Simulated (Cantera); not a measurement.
Cantera with NASA thermochemical tables; ideal gases at 1 bar, condensed phases pure. Values are per mole of reaction as written; species without (g) are pure solids or liquids, kept so even where they would boil at 1 bar.

Problem. Between 300 and 1373 K, where is each reaction favourable under standard conditions?
- 2 NF3(g) + 3 Ba + 3 H2(g) ⇌ 2 NH3(g) + 3 BaF2

Solution. 
- 2 NF3(g) + 3 Ba + 3 H2(g) ⇌ 2 NH3(g) + 3 BaF2: ΔG° is -3326 kJ at 300 K and -2870 kJ at 1373 K; it stays negative (K > 1). ΔH° is -3435 kJ and ΔS° -411 J/K at 1373 K.
